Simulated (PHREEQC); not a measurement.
Consider water at 25 °C with 0.015 mol/kgw KHCO3, 0.00011 mol/kgw HNO3 and 1e-05 mol/kgw H4SiO4. Closed to the air; pH follows from the charge balance.

Computed with PHREEQC (ion-association model, phreeqc.dat).

Question: Give the saturation index SI = log(IAP/K) of Quartz (SiO2), Chalcedony (SiO2), SiO2(a) (SiO2), before anything precipitates. Which could form?

Answer: Quartz -1.03; Chalcedony -1.46; SiO2(a) -2.30. All of them are undersaturated. (pH 8.10.)

A positive SI says that a solid can form, not how fast.
